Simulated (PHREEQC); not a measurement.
PHREEQC input (ion-association model, wateq4f.dat):

```
SOLUTION 1
  temp 20
  units mol/kgw
  pH 7 charge
  Cl 0.9
  Cd 0.17
  B 0.00011
  Ni 0.28
  C(4) 1 CO2(g) -3.4
END
```

Output (species under 1e-10 mol/kgw left out):

```
Initial solution 1.

-----------------------------Solution composition------------------------------

	Elements           Molality       Moles

	B                 1.100e-04   1.100e-04
	C(4)              2.229e-05   2.229e-05  Equilibrium with CO2(g)
	Cd                1.700e-01   1.700e-01
	Cl                9.000e-01   9.000e-01
	Ni                2.800e-01   2.800e-01

----------------------------Description of solution----------------------------

                                       pH  =   5.016      Charge balance
                                       pe  =   4.000
                        Activity of water  =   0.984
                 Ionic strength (mol/kgw)  =   6.972e-01
                       Mass of water (kg)  =   1.000e+00
                 Total alkalinity (eq/kg)  =   3.052e-10
                       Total CO2 (mol/kg)  =   2.229e-05
                       Temperature (°C)  =  20.00
                  Electrical balance (eq)  =   9.160e-10
 Percent error, 100*(Cat-|An|)/(Cat+|An|)  =   0.00
                               Iterations  =  11
                                  Total H  = 1.110128e+02
                                  Total O  = 5.550660e+01

----------------------------Distribution of species----------------------------

                                               Log       Log       Log    mole V
   Species          Molality    Activity  Molality  Activity     Gamma  cm³/mol

   H+              1.277e-05   9.645e-06    -4.894    -5.016    -0.122      0.00
   OH-             1.138e-09   6.926e-10    -8.944    -9.160    -0.216     (0)
   H2O             5.551e+01   9.840e-01     1.744    -0.007     0.000     18.05
B             1.100e-04
   H3BO3           1.100e-04   1.291e-04    -3.959    -3.889     0.070     (0)
   H2BO3-          1.251e-08   7.022e-09    -7.903    -8.154    -0.251     (0)
C(4)          2.229e-05
   CO2             1.329e-05   1.560e-05    -4.877    -4.807     0.070     (0)
   NiHCO3+         6.931e-06   5.205e-06    -5.159    -5.284    -0.124     (0)
   NiCO3           1.039e-06   1.220e-06    -5.983    -5.913     0.070     (0)
   HCO3-           9.781e-07   6.606e-07    -6.010    -6.180    -0.170     (0)
   CdHCO3+         5.827e-08   4.376e-08    -7.235    -7.359    -0.124     (0)
Cd            1.700e-01
   CdCl+           8.049e-02   6.045e-02    -1.094    -1.219    -0.124     (0)
   CdCl2           6.474e-02   7.601e-02    -1.189    -1.119     0.070     (0)
   CdCl3-          1.818e-02   1.365e-02    -1.740    -1.865    -0.124     (0)
   Cd+2            6.585e-03   2.095e-03    -2.181    -2.679    -0.497     (0)
   CdOHCl          1.947e-06   2.286e-06    -5.711    -5.641     0.070     (0)
   CdHCO3+         5.827e-08   4.376e-08    -7.235    -7.359    -0.124     (0)
   CdOH+           1.623e-08   1.219e-08    -7.790    -7.914    -0.124     (0)
   Cd2OH+3         1.753e-09   1.333e-10    -8.756    -9.875    -1.119     (0)
Cl            9.000e-01
   Cl-             4.930e-01   3.073e-01    -0.307    -0.512    -0.205     (0)
   CdCl+           8.049e-02   6.045e-02    -1.094    -1.219    -0.124     (0)
   CdCl2           6.474e-02   7.601e-02    -1.189    -1.119     0.070     (0)
   NiCl+           5.868e-02   4.407e-02    -1.232    -1.356    -0.124     (0)
   NiCl2           4.188e-02   4.918e-02    -1.378    -1.308     0.070     (0)
   CdCl3-          1.818e-02   1.365e-02    -1.740    -1.865    -0.124     (0)
   CdOHCl          1.947e-06   2.286e-06    -5.711    -5.641     0.070     (0)
Ni            2.800e-01
   Ni+2            1.794e-01   5.708e-02    -0.746    -1.244    -0.497     (0)
   NiCl+           5.868e-02   4.407e-02    -1.232    -1.356    -0.124     (0)
   NiCl2           4.188e-02   4.918e-02    -1.378    -1.308     0.070     (0)
   NiHCO3+         6.931e-06   5.205e-06    -5.159    -5.284    -0.124     (0)
   NiCO3           1.039e-06   1.220e-06    -5.983    -5.913     0.070     (0)
   NiOH+           7.486e-07   5.622e-07    -6.126    -6.250    -0.124     (0)

------------------------------Saturation indices-------------------------------

  Phase               SI** log IAP   log K(293 K,   1 atm)

  Bunsenite        -3.97      8.78   12.75  NiO
  Cd(BO2)2        -10.25     -0.41    9.84  Cd(BO2)2
  Cd(gamma)       -24.50    -10.68   13.82  Cd
  Cd(OH)2          -6.31      7.34   13.65  Cd(OH)2
  Cd(OH)2(a)       -6.65      7.34   13.99  Cd(OH)2
  CdCl2            -3.08     -3.70   -0.62  CdCl2
  CdCl2:2.5H2O     -1.76     -3.72   -1.96  CdCl2:2.5H2O
  CdCl2:H2O        -2.02     -3.71   -1.69  CdCl2:H2O
  CdMetal         -24.39    -10.68   13.72  Cd
  CdOHCl           -1.80      1.82    3.61  CdOHCl
  CO2(g)           -3.40     -4.81   -1.41  CO2
  H2(g)           -18.03    -21.16   -3.13  H2
  H2O(g)           -1.65     -0.01    1.64  H2O
  Monteponite      -6.73      7.35   14.08  CdO
  Ni(OH)2          -1.65      8.77   10.42  Ni(OH)2
  O2(g)           -48.86    -51.72   -2.85  O2
  Otavite          -2.12    -14.22  -12.10  CdCO3

**For a gas, SI = log10(fugacity). Fugacity = pressure * phi / 1 atm.
  For ideal gases, phi = 1.
```

No solid was allowed to form. Rows of some solids may be left out of the saturation table. The pe isn't typed and stays at its default of 4, so the indices of metals, sulfur and redox gases mean little.
